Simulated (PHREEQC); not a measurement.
PHREEQC input (ion-association model, wateq4f.dat):

```
SOLUTION 1
  temp 55
  units mmol/kgw
  pH 7 charge
  B 175
  F 700
  N(-3) 175
END
```

Output:

```
Initial solution 1.

-----------------------------Solution composition------------------------------

	Elements           Molality       Moles

	B                 1.750e-01   1.750e-01
	F                 7.000e-01   7.000e-01
	N(-3)             1.750e-01   1.750e-01

----------------------------Description of solution----------------------------

                                       pH  =   2.705      Charge balance
                                       pe  =   4.000
                        Activity of water  =   0.994
                 Ionic strength (mol/kgw)  =   1.775e-01
                       Mass of water (kg)  =   1.000e+00
                 Total alkalinity (eq/kg)  =  -5.250e-01
                       Temperature (°C)  =  55.00
                  Electrical balance (eq)  =  -3.584e-10
 Percent error, 100*(Cat-|An|)/(Cat+|An|)  =  -0.00
                               Iterations  =   9
                                  Total H  = 1.117462e+02
                                  Total O  = 5.552308e+01

----------------------------Distribution of species----------------------------

                                               Log       Log       Log    mole V
   Species          Molality    Activity  Molality  Activity     Gamma  cm³/mol

   H+              2.483e-03   1.970e-03    -2.605    -2.705    -0.100      0.00
   OH-             5.064e-11   3.564e-11   -10.296   -10.448    -0.153     (0)
   H2O             5.551e+01   9.937e-01     1.744    -0.003     0.000     18.28
B             1.750e-01
   BF4-            1.636e-01   1.110e-01    -0.786    -0.955    -0.168     (0)
   BF3OH-          7.634e-03   5.181e-03    -2.117    -2.286    -0.168     (0)
   BF2(OH)2-       2.103e-03   1.427e-03    -2.677    -2.846    -0.168     (0)
   H3BO3           1.669e-03   1.739e-03    -2.778    -2.760     0.018     (0)
   BF(OH)3-        3.731e-06   2.532e-06    -5.428    -5.597    -0.168     (0)
   H2BO3-          1.231e-09   8.350e-10    -8.910    -9.078    -0.168     (0)
F             7.000e-01
   BF4-            1.636e-01   1.110e-01    -0.786    -0.955    -0.168     (0)
   HF              1.380e-02   1.437e-02    -1.860    -1.842     0.018     (0)
   BF3OH-          7.634e-03   5.181e-03    -2.117    -2.286    -0.168     (0)
   F-              3.906e-03   2.749e-03    -2.408    -2.561    -0.153     (0)
   BF2(OH)2-       2.103e-03   1.427e-03    -2.677    -2.846    -0.168     (0)
   HF2-            2.457e-04   1.730e-04    -3.610    -3.762    -0.153     (0)
   H2F2            1.651e-04   1.720e-04    -3.782    -3.764     0.018     (0)
   BF(OH)3-        3.731e-06   2.532e-06    -5.428    -5.597    -0.168     (0)
H(0)          4.023e-17
   H2              2.011e-17   2.095e-17   -16.697   -16.679     0.018     (0)
N(-3)         1.750e-01
   NH4+            1.750e-01   1.293e-01    -0.757    -0.888    -0.131     (0)
   NH3             2.545e-07   2.545e-07    -6.594    -6.594     0.000     (0)
O(0)          0.000e+00
   O2              0.000e+00   0.000e+00   -50.249   -50.231     0.018     (0)

------------------------------Saturation indices-------------------------------

  Phase               SI** log IAP   log K(328 K,   1 atm)

  H2(g)           -13.41    -16.68   -3.27  H2
  H2O(g)           -0.81     -0.00    0.80  H2O
  NH3(g)           -7.82     -6.59    1.22  NH3
  O2(g)           -47.18    -50.23   -3.05  O2

**For a gas, SI = log10(fugacity). Fugacity = pressure * phi / 1 atm.
  For ideal gases, phi = 1.
```

This is a speciation only: nothing precipitates in the calculation. Constants without temperature data keep their 25 °C values here. Real BF4- forms and hydrolyses slowly; the run takes it at equilibrium. Rows of some solids may be left out of the saturation table. The pe isn't typed and stays at its default of 4, so the indices of metals, sulfur and redox gases mean little. Solids whose constants lack an enthalpy keep their 25 °C log K in the table.
